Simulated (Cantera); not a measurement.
What does this Cantera script print?

```python
import numpy as np
import cantera as ct

gas = ct.Solution("gri30.yaml")
gas.TPX = 625, 1000000, {'C2H4': 1, 'O2': 2.14, 'N2': 5.36}
flame = ct.FreeFlame(gas, width=0.008)
flame.set_refine_criteria(ratio=3, slope=0.08, curve=0.16)
flame.transport_model = "mixture-averaged"
flame.solve(loglevel=0, auto=True)
z, T = flame.grid, flame.T
thick = (T[-1] - T[0]) / np.gradient(T, z).max()
show = ['C2H4', 'O2', 'CH3', 'CH4', 'H', 'CO']
print(f"laminar burning velocity  {flame.velocity[0] * 100:.3f} cm/s")
print(f"burnt temperature         {T[-1]:.1f} K")
print(f"thermal thickness         {thick * 1e3:.4f} mm")
print(f"grid points               {len(z)}")
z0 = z[flame.heat_release_rate.argmax()]
print(f"{'z/mm':>9s}{'T/K':>9s}{'u/(m/s)':>9s}" + "".join(f"{s:>11s}" for s in show))
rows = []
for k in (-3, -2, -1.5, -1, -0.5, -0.25, 0, 0.25, 0.5, 1, 2, 4, 8):
    zz = z0 + k * thick
    rows.append([k * thick, np.interp(zz, z, T), np.interp(zz, z, flame.velocity),
                 *(np.interp(zz, z, flame.X[gas.species_index(s)]) for s in show)])
    print(f"{rows[-1][0] * 1e3:9.3f}{rows[-1][1]:9.1f}{rows[-1][2]:9.3f}" + "".join(f"{x:11.3e}" for x in rows[-1][3:]))
```

Output:

```
laminar burning velocity  313.039 cm/s
burnt temperature         2838.5 K
thermal thickness         0.0194 mm
grid points               161
     z/mm      T/K  u/(m/s)       C2H4         O2        CH3        CH4          H         CO
   -0.058    625.0    3.132  1.176e-01  2.516e-01  2.547e-09  8.362e-08  5.602e-14  8.113e-07
   -0.039    625.2    3.138  1.174e-01  2.512e-01  3.605e-08  1.061e-06  9.760e-12  1.176e-05
   -0.029    626.9    3.154  1.170e-01  2.504e-01  2.317e-07  7.230e-06  3.554e-10  9.040e-05
   -0.019    639.5    3.238  1.160e-01  2.477e-01  1.452e-06  5.156e-05  1.253e-08  7.233e-04
   -0.010    870.1    4.511  1.040e-01  2.229e-01  9.484e-05  8.175e-04  2.305e-05  1.392e-02
   -0.005   1333.5    7.109  7.373e-02  1.738e-01  9.635e-04  2.444e-03  6.825e-04  4.748e-02
    0.000   1853.9   10.215  3.161e-02  1.121e-01  2.286e-03  3.217e-03  3.153e-03  9.687e-02
    0.005   2228.0   12.562  6.921e-03  6.478e-02  2.415e-03  2.092e-03  6.841e-03  1.363e-01
    0.010   2451.9   13.950  8.023e-04  3.573e-02  1.488e-03  8.874e-04  1.032e-02  1.559e-01
    0.019   2613.1   14.857  4.504e-06  1.221e-02  2.077e-04  8.852e-05  1.424e-02  1.575e-01
    0.039   2683.3   15.145  4.072e-10  4.155e-03  1.278e-06  5.222e-07  1.473e-02  1.460e-01
    0.078   2745.1   15.414  5.787e-14  2.448e-03  4.012e-10  1.680e-10  1.204e-02  1.422e-01
    0.155   2798.9   15.660  5.877e-18  1.533e-03  1.274e-11  4.360e-12  9.122e-03  1.417e-01
```

Detailed kinetics in Cantera: GRI-Mech 3.0 (53 species, 325 reactions). GRI-Mech 3.0 was tuned for natural gas; its chemistry of ethylene as a main component is partial and can be far from experiment. Burning velocities carry a grid error of a few per cent, more on coarse grids.
